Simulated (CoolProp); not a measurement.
A single-stage vapour-compression cycle with the fluid: evaporating at 213.15 K (dew point), condensing at 267.15 K (bubble point), superheat 5 K, subcooling 2 K, compressor efficiency 0.65, no pressure losses. The same conditions are run with several fluids, on thermodynamics alone (safety and materials aside).

Model: reference Helmholtz-energy equation of state of each fluid (R1123: Akasaka 2020; ethylene: Smukala 2000; C2F6 (R116): Lemmon 2006; CH2F2 (R32): Tillner-Roth 1997; fluoroethane (R161): Wu 2012; propylene: Lemmon 2013), in CoolProp.

```csv
fluid,cooling COP,pressure ratio,discharge temperature (K),refrigerating effect (kJ/kg),volumetric capacity (kJ/m³)
R1123,1.99,8.39,326.0,158,799
ethylene,1.62,4.73,340.9,255,3400
C2F6 (R116),1.56,6.43,284.0,54.6,1100
CH2F2 (R32),2.00,10.3,403.2,310,594
fluoroethane (R161),2.10,11.2,359.4,350,299
propylene,2.09,8.75,335.4,341,450
```
